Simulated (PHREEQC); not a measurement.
PHREEQC input (ion-association model, phreeqc.dat):

```
SOLUTION 1
  temp 25
  units mol/kgw
  pH 7 charge
  F 0.00303
  K 0.0023
END
```

Output (species under 1e-10 mol/kgw left out):

```
Initial solution 1.

-----------------------------Solution composition------------------------------

	Elements           Molality       Moles

	F                 3.030e-03   3.030e-03
	K                 2.300e-03   2.300e-03

----------------------------Description of solution----------------------------

                                       pH  =   3.797      Charge balance
                                       pe  =   4.000
    Specific Conductance (µS/cm,  25°C)  = 349
                        Density (g/cm³)  =   0.99717
                               Volume (L)  =   1.00299
                        Activity of water  =   1.000
                 Ionic strength (mol/kgw)  =   2.468e-03
                       Mass of water (kg)  =   1.000e+00
                 Total alkalinity (eq/kg)  =  -7.300e-04
                       Temperature (°C)  =  25.00
                  Electrical balance (eq)  =   2.957e-15
 Percent error, 100*(Cat-|An|)/(Cat+|An|)  =   0.00
                               Iterations  =   8
                                  Total H  = 1.110132e+02
                                  Total O  = 5.550622e+01

----------------------------Distribution of species----------------------------

                                               Log       Log       Log    mole V
   Species          Molality    Activity  Molality  Activity     Gamma  cm³/mol

   H+              1.678e-04   1.595e-04    -3.775    -3.797    -0.022      0.00
   H2O             5.551e+01   9.999e-01     1.744    -0.000     0.000     18.07
F             3.030e-03
   F-              2.463e-03   2.330e-03    -2.609    -2.633    -0.024     -1.30
   HF              5.570e-04   5.573e-04    -3.254    -3.254     0.000     12.50
   HF2-            5.263e-06   4.983e-06    -5.279    -5.303    -0.024     22.08
K             2.300e-03
   K+              2.300e-03   2.177e-03    -2.638    -2.662    -0.024      9.02

------------------------------Saturation indices-------------------------------

  Phase               SI** log IAP   log K(298 K,   1 atm)

  H2(g)           -15.64    -18.74   -3.10  H2
  H2O(g)           -1.50     -0.00    1.50  H2O
  O2(g)           -52.00    -54.89   -2.89  O2

**For a gas, SI = log10(fugacity). Fugacity = pressure * phi / 1 atm.
  For ideal gases, phi = 1.
```

Precipitation was switched off in this run. Rows of some solids may be left out of the saturation table. The pe isn't typed and stays at its default of 4, so the indices of metals, sulfur and redox gases mean little.
